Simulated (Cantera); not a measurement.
Source: NASA polynomial tables (part measured, part estimated), evaluated in Cantera. Values are per mole of reaction as written; species without (g) are pure solids or liquids, kept so even where they would boil at 1 bar.

2 NO2(g) + 4 Hg(g) + 3 H2(g) ⇌ 2 NH3(g) + 4 HgO

```json
[
 {"T (K)": "300", "ΔH° (kJ)": "-768.9", "ΔS° (J/K)": "-905.6", "ΔG° (kJ)": "-497.2", "log10 K": "86.58"},
 {"T (K)": "725", "ΔH° (kJ)": "___", "ΔS° (J/K)": "___", "ΔG° (kJ)": "___", "log10 K": "___"},
 {"T (K)": "750", "ΔH° (kJ)": "-753.9", "ΔS° (J/K)": "-878.8", "ΔG° (kJ)": "-94.8", "log10 K": "6.60"},
 {"T (K)": "775", "ΔH° (kJ)": "-752.5", "ΔS° (J/K)": "-876.9", "ΔG° (kJ)": "-72.9", "log10 K": "4.91"},
 {"T (K)": "800", "ΔH° (kJ)": "-751.0", "ΔS° (J/K)": "-875.1", "ΔG° (kJ)": "-51.0", "log10 K": "3.33"},
 {"T (K)": "825", "ΔH° (kJ)": "-749.5", "ΔS° (J/K)": "-873.2", "ΔG° (kJ)": "-29.1", "log10 K": "1.84"},
 {"T (K)": "850", "ΔH° (kJ)": "-748.0", "ΔS° (J/K)": "-871.4", "ΔG° (kJ)": "-7.3", "log10 K": "0.45"},
 {"T (K)": "875", "ΔH° (kJ)": "___", "ΔS° (J/K)": "___", "ΔG° (kJ)": "___", "log10 K": "___"},
 {"T (K)": "900", "ΔH° (kJ)": "___", "ΔS° (J/K)": "___", "ΔG° (kJ)": "___", "log10 K": "___"},
 {"T (K)": "925", "ΔH° (kJ)": "-743.1", "ΔS° (J/K)": "-865.9", "ΔG° (kJ)": "57.8", "log10 K": "-3.27"},
 {"T (K)": "950", "ΔH° (kJ)": "___", "ΔS° (J/K)": "___", "ΔG° (kJ)": "___", "log10 K": "___"}
]
```

Task: Some entries are withheld; supply them.

Result: 
- 725, ΔH° (kJ): -755.3
- 725, ΔS° (J/K): -880.7
- 725, ΔG° (kJ): -116.8
- 725, log10 K: 8.42
- 875, ΔH° (kJ): -746.4
- 875, ΔS° (J/K): -869.5
- 875, ΔG° (kJ): 14.4
- 875, log10 K: -0.86
- 900, ΔH° (kJ): -744.8
- 900, ΔS° (J/K): -867.7
- 900, ΔG° (kJ): 36.2
- 900, log10 K: -2.10
- 950, ΔH° (kJ): -741.5
- 950, ΔS° (J/K): -864.1
- 950, ΔG° (kJ): 79.5
- 950, log10 K: -4.37
